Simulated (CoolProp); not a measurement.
A simple Rankine cycle with R1234ze(E): condensing at 324.15 K, boiler at 2.93 MPa, turbine inlet 419 K, turbine efficiency 0.85, pump efficiency 0.8, no recuperator. Each further row changes one setting.

Values from CoolProp's reference Helmholtz-energy equation of state, Thol 2016.

```tsv
case	thermal efficiency (%)	net work (kJ/kg)	heat in (kJ/kg)	turbine exit temperature (K)	volume ratio over the turbine
as stated	?	19.4	227	382.0	?
condensing temperature 316.15 K	9.9	23.6	238	375.9	3.74
boiler pressure 2.05 MPa	?	14.1	237	396.4	2.04
turbine efficiency 0.75	?	?	227	?	3.06
```

Problem. Complete the blanks.

Solution. 
- as stated, thermal efficiency (%): 8.6
- as stated, volume ratio over the turbine: 3.03
- boiler pressure 2.05 MPa, thermal efficiency (%): 6.0
- turbine efficiency 0.75, thermal efficiency (%): 7.4
- turbine efficiency 0.75, net work (kJ/kg): 16.9
- turbine efficiency 0.75, turbine exit temperature (K): 384.3
